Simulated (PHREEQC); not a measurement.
Consider water at 25 °C with 0.019 mol NaH2PO4, 0.0016 mol Na2B4O7 and 0.69 mol KCl per kg of water. Closed to the air; pH follows from the charge balance.

Equilibrium calculation in PHREEQC: ion-association model, phreeqc.dat.

**Question.** Give the saturation index SI = log(IAP/K) of Halite (NaCl), Sylvite (KCl), before anything precipitates. Which could form?

**Answer.** Halite -3.73; Sylvite -1.63. All of them are undersaturated. (pH 5.87.)

The ionic strength is past about 0.7 mol/kgw, beyond the range of this activity model, so the values are rough.

A positive SI says that a solid can form, not how fast.
